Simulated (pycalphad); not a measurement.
An equivalent pycalphad script:

```python
from pycalphad import Database, equilibrium, calculate, variables as v
import numpy as np
db = Database('COST507.tdb')
comps = ['SI', 'TI', 'VA']
phases = ['BCC_A2', 'DIAMOND_A4', 'HCP_A3', 'LIQUID', 'SI2TI', 'SI3TI5', 'SI4TI5', 'SITI', 'SITI3']
eq = equilibrium(db, comps, phases, {v.X('TI'): 0.559, v.T: np.arange(2600, 499, -100), v.P: 101325, v.N: 1}, output=['HM', 'SM'])
```

Computed with pycalphad from the COST 507 light-alloy database (1999), at 1 atm. The data set is of 1999 and partly superseded. Phase fractions are per mole of atoms. Diffusion is slow at the low end, where real alloys seldom reach equilibrium.

Results at three of the temperatures:

```
T = 2300.00 K, P = 101325 Pa, N = 1 mol of atoms
G = -207949 J/mol, H = 22553 J/mol, S = 100.22 J/(mol K)  (SER reference)
chemical potentials (J/mol): Si -201786, Ti -212811
phase             fraction      x(Si)      x(Ti)
LIQUID              0.8050     0.4537     0.5463
SI3TI5              0.1950     0.3884     0.6116
```

```
T = 800.00 K, P = 101325 Pa, N = 1 mol of atoms
G = -104374 J/mol, H = -65529 J/mol, S = 48.56 J/(mol K)  (SER reference)
chemical potentials (J/mol): Si -132892, Ti -81876
phase             fraction      x(Si)      x(Ti)
SI4TI5              0.9478     0.4444     0.5556
SI3TI5              0.0522     0.3784     0.6216
```

```
T = 600.00 K, P = 101325 Pa, N = 1 mol of atoms
G = -95429 J/mol, H = -71079 J/mol, S = 40.58 J/(mol K)  (SER reference)
chemical potentials (J/mol): Si -129401, Ti -68629
phase             fraction      x(Si)      x(Ti)
SI4TI5              0.9494     0.4444     0.5556
SI3TI5              0.0506     0.3764     0.6236
```

Changes of the phase set, refined by bisection:

```csv
T (°C),phases above,phases below
2055.2,liquid,liquid + SI3TI5
1919.4,liquid + SI3TI5,SI3TI5 + SI4TI5
```

Database names, with the compositions (at.%) that they take in these runs: SI3TI5: Ti 60-62 Si 38-40; SI4TI5: Ti 56 Si 44.
